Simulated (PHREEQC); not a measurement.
Part of a PHREEQC output (ion-association model, phreeqc.dat) (species under 1e-09 mol/kgw left out):

```
Initial solution 1.

-----------------------------Solution composition------------------------------

	Elements           Molality       Moles

	K                 6.100e-04   6.100e-04
	Na                1.800e-02   1.800e-02
	P                 1.800e-02   1.800e-02

----------------------------Description of solution----------------------------

                                       pH  =   5.576      Charge balance
                                       pe  =   4.000
    Specific Conductance (µS/cm,  25°C)  = 1414
                        Density (g/cm³)  =   0.99866
                               Volume (L)  =   1.00353
                        Activity of water  =   0.999
                 Ionic strength (mol/kgw)  =   1.921e-02
                       Mass of water (kg)  =   1.000e+00
                 Total alkalinity (eq/kg)  =   6.100e-04
                       Temperature (°C)  =  25.00
                  Electrical balance (eq)  =  -1.448e-11
 Percent error, 100*(Cat-|An|)/(Cat+|An|)  =  -0.00
                               Iterations  =   8
                                  Total H  = 1.110478e+02
                                  Total O  = 5.557822e+01

----------------------------Distribution of species----------------------------

                                               Log       Log       Log    mole V
   Species          Molality    Activity  Molality  Activity     Gamma  cm³/mol

   H+              2.980e-06   2.655e-06    -5.526    -5.576    -0.050      0.00
   OH-             4.385e-09   3.810e-09    -8.358    -8.419    -0.061     -3.99
   H2O             5.551e+01   9.994e-01     1.744    -0.000     0.000     18.07
K             6.100e-04
   K+              6.096e-04   5.301e-04    -3.215    -3.276    -0.061      9.10
   KHPO4-          4.200e-07   3.686e-07    -6.377    -6.433    -0.057     38.23
Na            1.800e-02
   Na+             1.799e-02   1.574e-02    -1.745    -1.803    -0.058     -1.33
   NaHPO4-         1.247e-05   1.094e-05    -4.904    -4.961    -0.057     34.87
P             1.800e-02
   H2PO4-          1.738e-02   1.525e-02    -1.760    -1.817    -0.057     33.33
   HPO4-2          6.060e-04   3.566e-04    -3.218    -3.448    -0.230      7.11
   NaHPO4-         1.247e-05   1.094e-05    -4.904    -4.961    -0.057     34.87
   H3PO4           5.933e-06   5.959e-06    -5.227    -5.225     0.002     47.41
   KHPO4-          4.200e-07   3.686e-07    -6.377    -6.433    -0.057     38.23

------------------------------Saturation indices-------------------------------

  Phase               SI** log IAP   log K(298 K,   1 atm)

  H2(g)           -19.20    -22.30   -3.10  H2
  H2O(g)           -1.50     -0.00    1.50  H2O
  O2(g)           -44.88    -47.78   -2.89  O2

**For a gas, SI = log10(fugacity). Fugacity = pressure * phi / 1 atm.
  For ideal gases, phi = 1.
```

Problem. What share of the P does its main species hold, and what mean charge does dissolved P carry?

Solution. H2PO4- holds 97 % of the P; over all its species the charge per P is -1.03.

This is a speciation only: nothing precipitates in the calculation. Rows of some solids may be left out of the saturation table. The pe isn't typed and stays at its default of 4, so the indices of metals, sulfur and redox gases mean little.
